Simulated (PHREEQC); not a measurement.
PHREEQC input (ion-association model, wateq4f.dat):

```
SOLUTION 1
  temp 25
  units mol/kgw
  pH 7 charge
  F 0.0542
  K 0.0002
  Cl 0.0015
END
```

Output (species under 1e-08 mol/kgw left out):

```
Initial solution 1.

-----------------------------Solution composition------------------------------

	Elements           Molality       Moles

	Cl                1.500e-03   1.500e-03
	F                 5.420e-02   5.420e-02
	K                 2.000e-04   2.000e-04

----------------------------Description of solution----------------------------

                                       pH  =   2.208      Charge balance
                                       pe  =   4.000
                        Activity of water  =   0.999
                 Ionic strength (mol/kgw)  =   6.905e-03
                       Mass of water (kg)  =   1.000e+00
                 Total alkalinity (eq/kg)  =  -5.550e-02
                       Temperature (°C)  =  25.00
                  Electrical balance (eq)  =  -3.668e-12
 Percent error, 100*(Cat-|An|)/(Cat+|An|)  =  -0.00
                               Iterations  =   8
                                  Total H  = 1.110679e+02
                                  Total O  = 5.550622e+01

----------------------------Distribution of species----------------------------

                                               Log       Log       Log    mole V
   Species          Molality    Activity  Molality  Activity     Gamma  cm³/mol

   H+              6.705e-03   6.200e-03    -2.174    -2.208    -0.034      0.00
   H2O             5.551e+01   9.990e-01     1.744    -0.000     0.000     18.07
Cl            1.500e-03
   Cl-             1.500e-03   1.372e-03    -2.824    -2.862    -0.039     (0)
F             5.420e-02
   HF              3.981e-02   3.987e-02    -1.400    -1.399     0.001     (0)
   F-              4.688e-03   4.288e-03    -2.329    -2.368    -0.039     (0)
   H2F2            4.136e-03   4.142e-03    -2.383    -2.383     0.001     (0)
   HF2-            7.171e-04   6.560e-04    -3.144    -3.183    -0.039     (0)
K             2.000e-04
   K+              2.000e-04   1.830e-04    -3.699    -3.738    -0.039     (0)

------------------------------Saturation indices-------------------------------

  Phase               SI** log IAP   log K(298 K,   1 atm)

  H2(g)           -12.42    -15.57   -3.15  H2
  H2O(g)           -1.51     -0.00    1.51  H2O
  O2(g)           -58.36    -61.25   -2.89  O2

**For a gas, SI = log10(fugacity). Fugacity = pressure * phi / 1 atm.
  For ideal gases, phi = 1.
```

This is a speciation only: nothing precipitates in the calculation. wateq4f.dat counts part of the HF as a dimer, H2F2, which phreeqc.dat doesn't know; its constant is uncertain. Rows of some solids may be left out of the saturation table. The pe isn't typed and stays at its default of 4, so the indices of metals, sulfur and redox gases mean little.
